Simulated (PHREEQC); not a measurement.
K2CO3 is added in steps, without added water, to 1 kg of water holding 0.0037 mol/kgw KHCO3, 0.003 mol/kgw Na2HPO4 and 0.0018 mol/kgw KCl, at 25 °C. O2 is buffered at 0.21 atm. The system is closed to CO2. Solids allowed: Halite, Nahcolite, Natron. Others were left out.

Base run: PHREEQC, ion-association model, wateq4f.dat. Each further column changes one thing. The table gives pH.

```
K2CO3 added (mol)  base  temperature from 25 to 10 °C  diluted 5-fold with water  no solid may form
-----------------  ----  ----------------------------  -------------------------  -----------------
0                  8.59                          8.71                       8.63               8.59
0.0003             9.08                          9.26                       9.72               9.08
0.00045            9.23                          9.41                       9.88               9.23
0.00075            9.43                          9.62                      10.08               9.43
0.0009             9.51                          9.69                      10.14               9.51
0.0012             9.62                          9.81                      10.24               9.62
0.00135            9.67                          9.86                      10.29               9.67
0.00165            9.75                          9.94                      10.35               9.75
0.0018             9.79                          9.98                      10.38               9.79
0.0021             9.85                         10.04                      10.43               9.85
0.00225            9.88                         10.07                      10.45               9.88
0.00255            9.93                         10.12                      10.49               9.93
0.0027             9.95                         10.14                      10.51               9.95
0.003              9.99                         10.19                      10.54               9.99
```

H3PO4, which wateq4f.dat lacks, is added to it with the constant of phreeqc.dat. Away from 25 °C the constants follow the database's enthalpies or fits; those with neither stay at their 25 °C values.
